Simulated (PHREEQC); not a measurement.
0.88 g of hydrous ferric oxide (600 m²/g; 0.2 weak and 0.005 strong sites per Fe, Dzombak-Morel constants, diffuse double layer) in 1 kg of water with 0.1 mol/kgw of an inert sodium salt and 0.017 mmol/kgw NaAsO2, at 25 °C; the pH is set by adding NaOH or the inert anion's acid. No oxygen is let in. The system is closed to CO2. No solid was allowed to form.

Base run: PHREEQC, ion-association model, wateq4f.dat. Each further column changes one thing. The table gives surface charge σ (C/m²).

| pH | base | background salt from 0.1 to 0.01 mol/kgw | oxide from 0.88 to 4.4 g/kgw |
|---|---|---|---|
| 3 | 0.361 | 0.325 | 0.363 |
| 4.33 | 0.289 | 0.180 | 0.292 |
| 5.67 | 0.141 | 0.067 | 0.142 |
| 7 | 0.045 | 0.017 | 0.045 |
| 8.33 | -0.008 | -0.003 | -0.008 |
| 9.67 | -0.070 | -0.029 | -0.071 |
| 11 | -0.190 | -0.100 | -0.191 |

The oxide is taken as insoluble; below pH 4 it would dissolve.
